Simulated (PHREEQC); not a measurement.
PHREEQC input (ion-association model, phreeqc.dat):

```
SOLUTION 1
  temp 25
  units mmol/kgw
  pH 7 charge
  B 4.7
  F 0.091
  Na 0.091
  Cl 0.21
  K 0.21
END
```

Output (species under 1e-10 mol/kgw left out):

```
Initial solution 1.

-----------------------------Solution composition------------------------------

	Elements           Molality       Moles

	B                 4.700e-03   4.700e-03
	Cl                2.100e-04   2.100e-04
	F                 9.100e-05   9.100e-05
	K                 2.100e-04   2.100e-04
	Na                9.100e-05   9.100e-05

----------------------------Description of solution----------------------------

                                       pH  =   5.810      Charge balance
                                       pe  =   4.000
    Specific Conductance (µS/cm,  25°C)  = 40
                        Density (g/cm³)  =   0.99716
                               Volume (L)  =   1.00316
                        Activity of water  =   1.000
                 Ionic strength (mol/kgw)  =   3.026e-04
                       Mass of water (kg)  =   1.000e+00
                 Total alkalinity (eq/kg)  =  -2.162e-13
                       Temperature (°C)  =  25.00
                  Electrical balance (eq)  =   1.384e-13
 Percent error, 100*(Cat-|An|)/(Cat+|An|)  =   0.00
                               Iterations  =   5
                                  Total H  = 1.110265e+02
                                  Total O  = 5.552032e+01

----------------------------Distribution of species----------------------------

                                               Log       Log       Log    mole V
   Species          Molality    Activity  Molality  Activity     Gamma  cm³/mol

   H+              1.579e-06   1.549e-06    -5.802    -5.810    -0.008      0.00
   OH-             6.668e-09   6.536e-09    -8.176    -8.185    -0.009     -4.12
   H2O             5.551e+01   9.999e-01     1.744    -0.000     0.000     18.07
B             4.700e-03
   H3BO3           4.698e-03   4.698e-03    -2.328    -2.328     0.000     39.23
   H2BO3-          1.781e-06   1.746e-06    -5.749    -5.758    -0.009     (0)
   BF(OH)3-        1.695e-07   1.661e-07    -6.771    -6.780    -0.009     (0)
   BF2(OH)2-       2.498e-09   2.449e-09    -8.602    -8.611    -0.009     (0)
Cl            2.100e-04
   Cl-             2.100e-04   2.058e-04    -3.678    -3.686    -0.009     18.06
F             9.100e-05
   F-              9.061e-05   8.882e-05    -4.043    -4.051    -0.009     -1.33
   HF              2.063e-07   2.063e-07    -6.686    -6.686     0.000     12.50
   BF(OH)3-        1.695e-07   1.661e-07    -6.771    -6.780    -0.009     (0)
   NaF             4.559e-09   4.559e-09    -8.341    -8.341     0.000      7.26
   BF2(OH)2-       2.498e-09   2.449e-09    -8.602    -8.611    -0.009     (0)
K             2.100e-04
   K+              2.100e-04   2.058e-04    -3.678    -3.686    -0.009      9.00
Na            9.100e-05
   Na+             9.100e-05   8.920e-05    -4.041    -4.050    -0.009     -1.50
   NaF             4.559e-09   4.559e-09    -8.341    -8.341     0.000      7.26

------------------------------Saturation indices-------------------------------

  Phase               SI** log IAP   log K(298 K,   1 atm)

  H2(g)           -19.67    -22.77   -3.10  H2
  H2O(g)           -1.50     -0.00    1.50  H2O
  Halite           -9.31     -7.74    1.57  NaCl
  O2(g)           -43.95    -46.84   -2.89  O2
  Sylvite          -8.27     -7.37    0.90  KCl

**For a gas, SI = log10(fugacity). Fugacity = pressure * phi / 1 atm.
  For ideal gases, phi = 1.
```

Precipitation was switched off in this run. Real BF4- forms and hydrolyses slowly; the run takes it at equilibrium. Rows of some solids may be left out of the saturation table. The pe isn't typed and stays at its default of 4, so the indices of metals, sulfur and redox gases mean little.
